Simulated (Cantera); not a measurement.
Feed: 1 mol TiN, 30 mol Cl₂, held at 2123.15 K and 12.8 Torr.

Cantera equilibrium calculation (NASA polynomials, part measured and part estimated; ideal gas, pure solids and liquids). Candidate condensed phases: Ti, TiCl₂, TiCl₃, TiCl₄, TiN; 9 gas species. The tables' values for TiCl₂ are old estimates; treat these amounts as uncertain. Kinetics and transport are ignored.

Base state: Cl 0.962, Cl₂ 0.0119, TiCl₄ 0.00888, N₂ 0.00872, TiCl₃ 0.00847, TiCl₂ 9.76e-5 (mole fractions); condensed: gas only.

Problem. What changes in the equilibrium state with this change: pressure from 12.8 Torr to 7.50 Torr?

Solution. 
```csv
species,before,after
Cl,0.962,0.967
TiCl₃,0.00847,0.0106
N₂,0.00872,0.00866
Cl₂,0.0119,0.00707
TiCl₄,0.00888,0.00655
TiCl₂,9.76e-5,0.000206
```
